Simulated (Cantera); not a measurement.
A Cantera script and its output.

```python
import numpy as np
import cantera as ct

gas = ct.Solution("gri30.yaml")


def delay(T, t_max=10):
    gas.TPX = T, 320000, {'C2H4': 1, 'O2': 1.76, 'N2': 6.64}
    reactor = ct.IdealGasConstPressureReactor(gas, clone=False)
    net = ct.ReactorNet([reactor])
    net.rtol, net.atol = 1e-8, 1e-16
    while net.time < t_max:
        t_old, T_old = net.time, reactor.T
        net.step()
        if reactor.T > T + 400:  # ignition: a rise of 400 K
            return t_old + (T + 400 - T_old) / (reactor.T - T_old) * (net.time - t_old)
    return np.nan


taus = []
for T in [1225, 1300, 1375, 1450, 1525, 1600, 1675, 1750, 1825]:
    taus.append(delay(T))
    print(f"T0 = {T:6g} K   tau = {taus[-1]:.4e} s")
```

Result:

```
T0 =   1225 K   tau = 3.8427e-04 s
T0 =   1300 K   tau = 7.5452e-05 s
T0 =   1375 K   tau = 2.6332e-05 s
T0 =   1450 K   tau = 1.4159e-05 s
T0 =   1525 K   tau = 9.2222e-06 s
T0 =   1600 K   tau = 6.6353e-06 s
T0 =   1675 K   tau = 5.0711e-06 s
T0 =   1750 K   tau = 4.0338e-06 s
T0 =   1825 K   tau = 3.2995e-06 s
```

Detailed kinetics in Cantera: GRI-Mech 3.0 (53 species, 325 reactions). GRI-Mech 3.0 was tuned for natural gas; its chemistry of ethylene as a main component is partial and can be far from experiment. Where the delays flatten at high temperature, the 400 K rule measures the pace of heat release, not the induction time.
